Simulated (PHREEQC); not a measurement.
PHREEQC input (ion-association model, phreeqc.dat):

```
SOLUTION 1
  temp 25
  units mmol/kgw
  pH 7 charge
  Cl 38.9
  Mg 16
  P 0.49
  Na 7.88
END
```

Output (species under 1e-08 mol/kgw left out):

```
Initial solution 1.

-----------------------------Solution composition------------------------------

	Elements           Molality       Moles

	Cl                3.890e-02   3.890e-02
	Mg                1.600e-02   1.600e-02
	Na                7.880e-03   7.880e-03
	P                 4.900e-04   4.900e-04

----------------------------Description of solution----------------------------

                                       pH  =   7.583      Charge balance
                                       pe  =   4.000
    Specific Conductance (µS/cm,  25°C)  = 4161
                        Density (g/cm³)  =   0.99867
                               Volume (L)  =   1.00334
                        Activity of water  =   0.999
                 Ionic strength (mol/kgw)  =   5.499e-02
                       Mass of water (kg)  =   1.000e+00
                 Total alkalinity (eq/kg)  =   4.900e-04
                       Temperature (°C)  =  25.00
                  Electrical balance (eq)  =   1.520e-15
 Percent error, 100*(Cat-|An|)/(Cat+|An|)  =   0.00
                               Iterations  =   9
                                  Total H  = 1.110129e+02
                                  Total O  = 5.550818e+01

----------------------------Distribution of species----------------------------

                                               Log       Log       Log    mole V
   Species          Molality    Activity  Molality  Activity     Gamma  cm³/mol

   OH-             4.811e-07   3.873e-07    -6.318    -6.412    -0.094     -3.86
   H+              3.071e-08   2.610e-08    -7.513    -7.583    -0.071      0.00
   H2O             5.551e+01   9.989e-01     1.744    -0.000     0.000     18.07
Cl            3.890e-02
   Cl-             3.890e-02   3.144e-02    -1.410    -1.503    -0.093     18.26
Mg            1.600e-02
   Mg+2            1.566e-02   7.409e-03    -1.805    -2.130    -0.325    -21.29
   MgHPO4          2.989e-04   3.027e-04    -3.524    -3.519     0.005     (0)
   MgPO4-          3.325e-05   2.737e-05    -4.478    -4.563    -0.084     (0)
   MgH2PO4+        6.795e-06   5.594e-06    -5.168    -5.252    -0.084     (0)
   MgOH+           1.237e-06   1.029e-06    -5.908    -5.987    -0.080     (0)
Na            7.880e-03
   Na+             7.879e-03   6.456e-03    -2.104    -2.190    -0.086     -1.20
   NaHPO4-         8.428e-07   6.938e-07    -6.074    -6.159    -0.084     37.47
P             4.900e-04
   MgHPO4          2.989e-04   3.027e-04    -3.524    -3.519     0.005     (0)
   HPO4-2          1.221e-04   5.511e-05    -3.913    -4.259    -0.345      7.48
   MgPO4-          3.325e-05   2.737e-05    -4.478    -4.563    -0.084     (0)
   H2PO4-          2.815e-05   2.317e-05    -4.551    -4.635    -0.084     33.46
   MgH2PO4+        6.795e-06   5.594e-06    -5.168    -5.252    -0.084     (0)
   NaHPO4-         8.428e-07   6.938e-07    -6.074    -6.159    -0.084     37.47

------------------------------Saturation indices-------------------------------

  Phase               SI** log IAP   log K(298 K,   1 atm)

  H2(g)           -23.22    -26.32   -3.10  H2
  H2O(g)           -1.50     -0.00    1.50  H2O
  Halite           -5.26     -3.69    1.57  NaCl
  O2(g)           -36.86    -39.75   -2.89  O2

**For a gas, SI = log10(fugacity). Fugacity = pressure * phi / 1 atm.
  For ideal gases, phi = 1.
```

This is a speciation only: nothing precipitates in the calculation. Complexes and solids missing from the database can't appear. Rows of some solids may be left out of the saturation table. The pe isn't typed and stays at its default of 4, so the indices of metals, sulfur and redox gases mean little.
